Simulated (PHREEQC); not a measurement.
PHREEQC input (ion-association model, wateq4f.dat):

```
SOLUTION_SPECIES
  PO4-3 + 3H+ = H3PO4  # constants of phreeqc.dat
    -log_k 21.721
    -delta_h -10.1 kJ
SOLUTION 1
  temp 68
  units mmol/kgw
  pH 7 charge
  S(6) 4.3
  Cu(2) 7.9
  Cl 7.2
  P 0.75
  Na 0.75
END
```

Output:

```
Initial solution 1.

-----------------------------Solution composition------------------------------

	Elements           Molality       Moles

	Cl                7.200e-03   7.200e-03
	Cu(2)             7.900e-03   7.900e-03
	Na                7.500e-04   7.500e-04
	P                 7.500e-04   7.500e-04
	S(6)              4.300e-03   4.300e-03

----------------------------Description of solution----------------------------

                                       pH  =   4.447      Charge balance
                                       pe  =   4.000
                        Activity of water  =   1.000
                 Ionic strength (mol/kgw)  =   2.234e-02
                       Mass of water (kg)  =   1.000e+00
                 Total alkalinity (eq/kg)  =   7.208e-17
                       Temperature (°C)  =  68.00
                  Electrical balance (eq)  =   1.735e-16
 Percent error, 100*(Cat-|An|)/(Cat+|An|)  =   0.00
                               Iterations  =  11
                                  Total H  = 1.110141e+02
                                  Total O  = 5.552648e+01

----------------------------Distribution of species----------------------------

                                               Log       Log       Log    mole V
   Species          Molality    Activity  Molality  Activity     Gamma  cm³/mol

   H+              4.079e-05   3.575e-05    -4.389    -4.447    -0.057      0.00
   OH-             4.600e-09   3.909e-09    -8.337    -8.408    -0.071     (0)
   H2O             5.551e+01   9.997e-01     1.744    -0.000     0.000     18.40
Cl            7.200e-03
   Cl-             6.809e-03   5.792e-03    -2.167    -2.237    -0.070     (0)
   CuCl+           3.877e-04   3.306e-04    -3.412    -3.481    -0.069     (0)
   CuCl2           1.536e-06   1.544e-06    -5.814    -5.811     0.002     (0)
   CuCl3-          7.240e-11   6.174e-11   -10.140   -10.209    -0.069     (0)
   CuCl4-2         7.884e-15   4.278e-15   -14.103   -14.369    -0.266     (0)
Cu(2)         7.900e-03
   Cu+2            6.062e-03   3.368e-03    -2.217    -2.473    -0.255     (0)
   CuSO4           1.387e-03   1.394e-03    -2.858    -2.856     0.002     (0)
   CuCl+           3.877e-04   3.306e-04    -3.412    -3.481    -0.069     (0)
   Cu2(OH)2+2      3.043e-05   1.619e-05    -4.517    -4.791    -0.274     (0)
   CuCl2           1.536e-06   1.544e-06    -5.814    -5.811     0.002     (0)
   CuOH+           1.104e-06   9.416e-07    -5.957    -6.026    -0.069     (0)
   Cu(OH)2         5.472e-08   5.501e-08    -7.262    -7.260     0.002     (0)
   CuCl3-          7.240e-11   6.174e-11   -10.140   -10.209    -0.069     (0)
   CuCl4-2         7.884e-15   4.278e-15   -14.103   -14.369    -0.266     (0)
   Cu(OH)3-        1.085e-16   9.267e-17   -15.965   -16.033    -0.069     (0)
   Cu(OH)4-2       9.717e-25   5.170e-25   -24.012   -24.287    -0.274     (0)
H(0)          1.239e-20
   H2              6.193e-21   6.225e-21   -20.208   -20.206     0.002     (0)
Na            7.500e-04
   Na+             7.426e-04   6.358e-04    -3.129    -3.197    -0.067     (0)
   NaSO4-          7.349e-06   6.323e-06    -5.134    -5.199    -0.065     (0)
   NaHPO4-         1.972e-09   1.697e-09    -8.705    -8.770    -0.065     (0)
O(0)          2.872e-40
   O2              1.436e-40   1.444e-40   -39.843   -39.841     0.002     (0)
P             7.500e-04
   H2PO4-          7.422e-04   6.386e-04    -3.129    -3.195    -0.065     (0)
   H3PO4           5.235e-06   5.262e-06    -5.281    -5.279     0.002     (0)
   HPO4-2          2.523e-06   1.369e-06    -5.598    -5.864    -0.266     (0)
   NaHPO4-         1.972e-09   1.697e-09    -8.705    -8.770    -0.065     (0)
   PO4-3           1.447e-13   3.657e-14   -12.839   -13.437    -0.597     (0)
S(6)          4.300e-03
   SO4-2           2.887e-03   1.564e-03    -2.539    -2.806    -0.266     (0)
   CuSO4           1.387e-03   1.394e-03    -2.858    -2.856     0.002     (0)
   HSO4-           1.858e-05   1.590e-05    -4.731    -4.799    -0.068     (0)
   NaSO4-          7.349e-06   6.323e-06    -5.134    -5.199    -0.065     (0)

------------------------------Saturation indices-------------------------------

  Phase               SI** log IAP   log K(341 K,   1 atm)

  Antlerite        -0.73      7.56    8.29  Cu3(OH)4SO4
  Atacamite         0.54      6.16    5.61  Cu2(OH)3Cl
  Brochantite      -1.36     13.98   15.34  Cu4(OH)6SO4
  Chalcanthite     -2.77     -5.28   -2.51  CuSO4:5H2O
  Cu(OH)2          -0.81      6.42    7.23  Cu(OH)2
  Cu3(PO4)2         2.56    -34.29  -36.85  Cu3(PO4)2
  Cu3(PO4)2:3H2O    0.83    -34.29  -35.12  Cu3(PO4)2:3H2O
  CuOCuSO4         -7.10      1.14    8.24  CuO:CuSO4
  CuSO4            -6.61     -5.28    1.33  CuSO4
  H2(g)           -16.89    -20.21   -3.31  H2
  H2O(g)           -0.54     -0.00    0.54  H2O
  Halite           -7.10     -5.43    1.67  NaCl
  Langite           0.85     13.98   13.13  Cu4(OH)6SO4:H2O
  Melanothallite   -9.54     -6.95    2.59  CuCl2
  Mirabilite       -9.84     -9.20    0.64  Na2SO4:10H2O
  O2(g)           -36.76    -39.84   -3.08  O2
  Tenorite          0.21      6.42    6.21  CuO
  Thenardite       -8.97     -9.20   -0.23  Na2SO4

**For a gas, SI = log10(fugacity). Fugacity = pressure * phi / 1 atm.
  For ideal gases, phi = 1.
```

This is a speciation only: nothing precipitates in the calculation. The solution is supersaturated, for example in Atacamite, Tenorite (slow to form), so a real one may precipitate; this is no full list. H3PO4, which wateq4f.dat lacks, is added to it with the constant of phreeqc.dat. At this temperature some constants are extrapolated from 25 °C, and those without enthalpy data are left unchanged. The database has no phosphate complexes of Cu. Rows of some solids may be left out of the saturation table. The pe isn't typed and stays at its default of 4, so the indices of metals, sulfur and redox gases mean little. Solids whose constants lack an enthalpy keep their 25 °C log K in the table.
